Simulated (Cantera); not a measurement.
Input (Python, Cantera) and output of one run.

```python
import numpy as np
import cantera as ct

gas_names = """
    O2 CL2
""".split()
cond_names = """
    Mg(cr) MgCL2(s) MgO(s)
""".split()


def load(file, names, dense=False):
    # The tables refer to 1 bar. Condensed volumes are neglected.
    table = {s.name: s for s in ct.Species.list_from_file(file)}
    out = []
    for n in names:
        d = dict(table[n].input_data)
        d["thermo"] = dict(d["thermo"], **{"reference-pressure": 1e5})
        if dense:
            d["equation-of-state"] = {"model": "constant-volume", "density": "1e6 g/cm^3"}
        out.append(ct.Species.from_dict(d))
    return out


species = {s.name: s for s in load("nasa_gas.yaml", gas_names) + load("nasa_condensed.yaml", cond_names)}
T = 750
g = {n: (s.thermo.h(T) - T * s.thermo.s(T)) / (ct.gas_constant * T * np.log(10)) for n, s in species.items()}
valid = cond_names  # the entries whose range holds T


def stable(la, lb):
    # potentials (over RT ln 10) of the two non-metals from log10 p(O2) and log10 p(CL2) in bar
    mu = {}
    mu["O"] = (g["O2"] + la) / 2
    mu["Cl"] = (g["CL2"] + lb) / 2
    cost = {}
    for n in valid:
        c = species[n].composition
        cost[n] = (g[n] - sum(c.get(e, 0) * m for e, m in mu.items())) / c["Mg"]
    return min(cost, key=cost.get)


results = []
for lb in [0, -3.5, -7, -10.5, -14, -17.5, -21, -24.5, -28, -31.5, -35, -38.5, -42, -45.5, -49]:
    row = [stable(la, lb) for la in [-43, -39.7, -36.4, -33.1, -29.8, -26.5, -23.2, -19.8, -16.5, -13.2, -9.9, -6.6, -3.3, 0]]
    results.append(row)
    print(f"{lb:6.1f}  " + " ".join(f"{valid.index(n):x}" for n in row))
print("key: " + ", ".join(f"{i:x} {n}" for i, n in enumerate(valid)))
```

Output:

```
   0.0  1 1 1 1 1 1 1 1 1 1 1 1 1 1
  -3.5  1 1 1 1 1 1 1 1 1 1 1 2 2 2
  -7.0  1 1 1 1 1 1 1 1 1 2 2 2 2 2
 -10.5  1 1 1 1 1 1 1 2 2 2 2 2 2 2
 -14.0  1 1 1 1 1 2 2 2 2 2 2 2 2 2
 -17.5  1 1 1 2 2 2 2 2 2 2 2 2 2 2
 -21.0  1 2 2 2 2 2 2 2 2 2 2 2 2 2
 -24.5  2 2 2 2 2 2 2 2 2 2 2 2 2 2
 -28.0  2 2 2 2 2 2 2 2 2 2 2 2 2 2
 -31.5  2 2 2 2 2 2 2 2 2 2 2 2 2 2
 -35.0  2 2 2 2 2 2 2 2 2 2 2 2 2 2
 -38.5  2 2 2 2 2 2 2 2 2 2 2 2 2 2
 -42.0  2 2 2 2 2 2 2 2 2 2 2 2 2 2
 -45.5  2 2 2 2 2 2 2 2 2 2 2 2 2 2
 -49.0  2 2 2 2 2 2 2 2 2 2 2 2 2 2
key: 0 Mg(cr), 1 MgCL2(s), 2 MgO(s)
```

Standard-state values (1 bar) from the NASA 1993 polynomials, evaluated with Cantera. Not in the tables: oxide halides.
